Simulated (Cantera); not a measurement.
Charge: 1 mol SiC, 3.5 mol CO₂, 2.6 mol N₂, held at 4.10 mbar.

Cantera equilibrium calculation (NASA polynomials, part measured and part estimated; ideal gas, pure solids and liquids). Candidate condensed phases: C, Si, SiC, SiO₂, Si₂N₂O, Si₃N₄; 34 gas species. The tables hold silica as quartz up to 1696 K and as liquid above; real silica turns to tridymite and cristobalite and melts near 1996 K. Rates play no part.

log p: log10 of the partial pressure in bar; n: condensed amount in mol.

```csv
T (°C),log p CO,log p N₂,log p CO₂,log p SiO,log p NO,log p SiO₂,log p O,n SiO₂(β-quartz),n SiO₂(condensed)
925,-2.64,-2.82,-3.54,-12.78,-13.42,<-14,<-14,1.00,0
1000,-2.64,-2.82,-3.54,(withheld),(withheld),<-14,<-14,1.00,0
1075,-2.64,-2.82,-3.54,-10.29,-11.61,-14.00,-13.71,1.00,0
1150,-2.64,-2.82,-3.54,-9.24,-10.85,-12.79,-12.61,1.000,0
1225,-2.64,-2.82,-3.54,(withheld),(withheld),-11.70,(withheld),1.000,0
1300,-2.64,-2.82,-3.54,-7.45,-9.55,-10.72,-10.74,1.000,0
1375,-2.64,-2.82,-3.54,-6.68,-8.98,-9.82,-9.93,1.000,0
1450,-2.64,-2.82,-3.54,-5.99,-8.47,-9.02,-9.20,0,0.998
```

Q: Some entries are withheld; supply them.

A: 
- 1000, log p SiO: -11.46
- 1000, log p NO: -12.46
- 1225, log p SiO: -8.30
- 1225, log p NO: -10.16
- 1225, log p O: -11.63
